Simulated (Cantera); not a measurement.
A Cantera script and its output.

```python
import numpy as np
import cantera as ct

gas = ct.Solution("gri30.yaml")
gas.TPX = 500, 300000, {'CH3OH': 1, 'O2': 1.81, 'N2': 6.8}
flame = ct.FreeFlame(gas, width=0.019)
flame.set_refine_criteria(ratio=3, slope=0.08, curve=0.16)
flame.transport_model = "mixture-averaged"
flame.solve(loglevel=0, auto=True)
z, T = flame.grid, flame.T
thick = (T[-1] - T[0]) / np.gradient(T, z).max()
show = ['CH3OH', 'O2', 'CH2CO', 'H2O', 'H2O2', 'O']
print(f"laminar burning velocity  {flame.velocity[0] * 100:.3f} cm/s")
print(f"burnt temperature         {T[-1]:.1f} K")
print(f"thermal thickness         {thick * 1e3:.4f} mm")
print(f"grid points               {len(z)}")
z0 = z[flame.heat_release_rate.argmax()]
print(f"{'z/mm':>9s}{'T/K':>9s}{'u/(m/s)':>9s}" + "".join(f"{s:>11s}" for s in show))
rows = []
for k in (-3, -2, -1.5, -1, -0.5, -0.25, 0, 0.25, 0.5, 1, 2, 4, 8):
    zz = z0 + k * thick
    rows.append([k * thick, np.interp(zz, z, T), np.interp(zz, z, flame.velocity),
                 *(np.interp(zz, z, flame.X[gas.species_index(s)]) for s in show)])
    print(f"{rows[-1][0] * 1e3:9.3f}{rows[-1][1]:9.1f}{rows[-1][2]:9.3f}" + "".join(f"{x:11.3e}" for x in rows[-1][3:]))
```

It prints:

```
laminar burning velocity  52.892 cm/s
burnt temperature         2204.2 K
thermal thickness         0.1531 mm
grid points               139
     z/mm      T/K  u/(m/s)      CH3OH         O2      CH2CO        H2O       H2O2          O
   -0.459    500.4    0.530  1.039e-01  1.881e-01  1.783e-11  1.276e-04  5.038e-07  6.389e-21
   -0.306    503.7    0.534  1.037e-01  1.875e-01  3.361e-10  1.034e-03  5.225e-06  5.530e-19
   -0.230    516.9    0.550  1.029e-01  1.859e-01  2.562e-09  3.996e-03  2.450e-05  3.000e-17
   -0.153    592.3    0.636  9.852e-02  1.787e-01  2.781e-08  1.774e-02  1.390e-04  1.593e-14
   -0.077    934.5    1.029  7.274e-02  1.475e-01  2.738e-07  6.768e-02  6.707e-04  3.177e-09
   -0.038   1285.9    1.447  3.954e-02  1.144e-01  6.854e-07  1.127e-01  9.602e-04  2.173e-06
    0.000   1676.6    1.924  3.990e-03  7.600e-02  1.192e-06  1.603e-01  7.164e-05  4.070e-04
    0.038   1833.7    2.098  9.369e-06  5.465e-02  1.338e-07  1.766e-01  1.152e-06  2.332e-03
    0.077   1916.2    2.178  1.341e-08  4.579e-02  5.623e-09  1.804e-01  9.109e-07  2.741e-03
    0.153   2016.6    2.276  5.757e-12  3.928e-02  1.488e-11  1.840e-01  6.328e-07  2.188e-03
    0.306   2107.2    2.366  2.353e-16  3.506e-02  8.498e-16  1.889e-01  4.102e-07  1.275e-03
    0.612   2167.7    2.425  3.455e-18  3.255e-02  1.151e-19  1.930e-01  2.744e-07  6.322e-04
    1.224   2196.3    2.453  6.286e-19  3.140e-02  6.159e-21  1.950e-01  2.188e-07  3.585e-04
```

Model: GRI-Mech 3.0 (53 species, 325 reactions), integrated in Cantera. GRI-Mech 3.0 was tuned for natural gas; its chemistry of methanol as a main component is partial and can be far from experiment. Burning velocities carry a grid error of a few per cent, more on coarse grids.
